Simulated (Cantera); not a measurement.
Predominance diagram of Mg at 677 °C against the partial pressures of O2 and Cl2 (log10, bar). Standard-state values (1 bar) from the NASA 1993 polynomials, evaluated with Cantera. Candidates: Mg(l), MgCl2(s), MgO(s). Only these pure phases compete in this equilibrium. Not in the tables: oxide halides.

Task: Which phase is stable at these pairs, and which metal-bearing vapour leads over it? (-7.8, -39); (-3.9, -22.3); (-9.8, 1); (-19.5, -12.3); (-19.5, -35.7); (-39.1, -5.7); (-13.7, -15.7)

Result: 
| log p(O2) | log p(Cl2) | phase | chief vapour | log p (bar) |
|---|---|---|---|---|
| -7.8 | -39 | MgO(s) | Mg | -25.7 |
| -3.9 | -22.3 | MgO(s) | MgCl2 | -25.2 |
| -9.8 | 1 | MgCl2(s) | MgCl2 | -4.3 |
| -19.5 | -12.3 | MgO(s) | MgCl2 | -7.4 |
| -19.5 | -35.7 | MgO(s) | Mg | -19.9 |
| -39.1 | -5.7 | MgCl2(s) | MgCl2 | -4.3 |
| -13.7 | -15.7 | MgO(s) | MgCl2 | -13.7 |
